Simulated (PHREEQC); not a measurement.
Part of a PHREEQC output (ion-association model, phreeqc.dat) (species under 1e-09 mol/kgw left out):

```
Initial solution 1.

-----------------------------Solution composition------------------------------

	Elements           Molality       Moles

	Cl                1.340e-04   1.340e-04
	Cu(2)             6.700e-05   6.700e-05
	N(5)              3.800e-03   3.800e-03
	Na                3.400e-03   3.400e-03
	Pb                1.900e-03   1.900e-03
	S(6)              1.700e-03   1.700e-03

----------------------------Description of solution----------------------------

                                       pH  =   5.362      Charge balance
                                       pe  =   4.000
    Specific Conductance (µS/cm,  20°C)  = 684
                        Density (g/cm³)  =   0.99898
                               Volume (L)  =   1.00190
                        Activity of water  =   1.000
                 Ionic strength (mol/kgw)  =   9.046e-03
                       Mass of water (kg)  =   1.000e+00
                 Total alkalinity (eq/kg)  =  -1.759e-18
                       Temperature (°C)  =  20.00
                  Electrical balance (eq)  =   2.828e-16
 Percent error, 100*(Cat-|An|)/(Cat+|An|)  =   0.00
                               Iterations  =   7
                                  Total H  = 1.110124e+02
                                  Total O  = 5.552442e+01

----------------------------Distribution of species----------------------------

                                               Log       Log       Log    mole V
   Species          Molality    Activity  Molality  Activity     Gamma  cm³/mol

   H+              4.733e-06   4.341e-06    -5.325    -5.362    -0.038      0.00
   OH-             1.742e-09   1.577e-09    -8.759    -8.802    -0.043     -4.26
   H2O             5.551e+01   9.998e-01     1.744    -0.000     0.000     18.05
Cl            1.340e-04
   Cl-             1.297e-04   1.175e-04    -3.887    -3.930    -0.043     17.96
   PbCl+           4.280e-06   3.881e-06    -5.369    -5.411    -0.043      7.80
   CuCl+           1.124e-08   1.018e-08    -7.949    -7.992    -0.043      2.08
Cu(2)         6.700e-05
   Cu+2            6.002e-05   4.132e-05    -4.222    -4.384    -0.162    -26.38
   CuSO4           6.813e-06   6.827e-06    -5.167    -5.166     0.001     12.42
   CuOH+           1.050e-07   9.517e-08    -6.979    -7.021    -0.043     (0)
   Cu(OH)2         4.570e-08   4.580e-08    -7.340    -7.339     0.001     (0)
   CuCl+           1.124e-08   1.018e-08    -7.949    -7.992    -0.043      2.08
   Cu2(OH)2+2      3.540e-09   2.392e-09    -8.451    -8.621    -0.170     (0)
N(5)          3.800e-03
   NO3-            3.748e-03   3.387e-03    -2.426    -2.470    -0.044     29.03
   PbNO3+          5.201e-05   4.716e-05    -4.284    -4.326    -0.043     (0)
Na            3.400e-03
   Na+             3.386e-03   3.075e-03    -2.470    -2.512    -0.042     -1.67
   NaSO4-          1.375e-05   1.250e-05    -4.862    -4.903    -0.041     14.41
Pb            1.900e-03
   Pb+2            1.393e-03   9.413e-04    -2.856    -3.026    -0.170    -15.30
   PbSO4           4.427e-04   4.436e-04    -3.354    -3.353     0.001     (0)
   PbNO3+          5.201e-05   4.716e-05    -4.284    -4.326    -0.043     (0)
   PbOH+           4.663e-06   4.227e-06    -5.331    -5.374    -0.043     (0)
   PbCl+           4.280e-06   3.881e-06    -5.369    -5.411    -0.043      7.80
   Pb(SO4)2-2      2.888e-06   1.951e-06    -5.539    -5.710    -0.170     (0)
   Pb2OH+3         2.152e-07   8.909e-08    -6.667    -7.050    -0.383     (0)
S(6)          1.700e-03
   SO4-2           1.231e-03   8.381e-04    -2.910    -3.077    -0.167     14.03
   PbSO4           4.427e-04   4.436e-04    -3.354    -3.353     0.001     (0)
   NaSO4-          1.375e-05   1.250e-05    -4.862    -4.903    -0.041     14.41
   CuSO4           6.813e-06   6.827e-06    -5.167    -5.166     0.001     12.42
   Pb(SO4)2-2      2.888e-06   1.951e-06    -5.539    -5.710    -0.170     (0)
   HSO4-           3.506e-07   3.179e-07    -6.455    -6.498    -0.043     39.96

------------------------------Saturation indices-------------------------------

  Phase               SI** log IAP   log K(293 K,   1 atm)

  Anglesite         1.71     -6.10   -7.82  PbSO4
  H2(g)           -18.76    -21.85   -3.09  H2
  H2O(g)           -1.63     -0.00    1.63  H2O
  Halite           -8.01     -6.44    1.57  NaCl
  O2(g)           -47.46    -50.32   -2.85  O2
  Pb(OH)2          -0.63      7.70    8.32  Pb(OH)2

**For a gas, SI = log10(fugacity). Fugacity = pressure * phi / 1 atm.
  For ideal gases, phi = 1.
```

### Question
What share of the N does its main species hold, and what mean charge does dissolved N carry?

### Answer
NO3- holds 99 % of the N; over all its species the charge per N is -0.97.

This is a speciation only: nothing precipitates in the calculation. The solution is supersaturated, for example in Anglesite, so a real one may precipitate; this is no full list. Rows of some solids may be left out of the saturation table. The pe isn't typed and stays at its default of 4, so the indices of metals, sulfur and redox gases mean little.
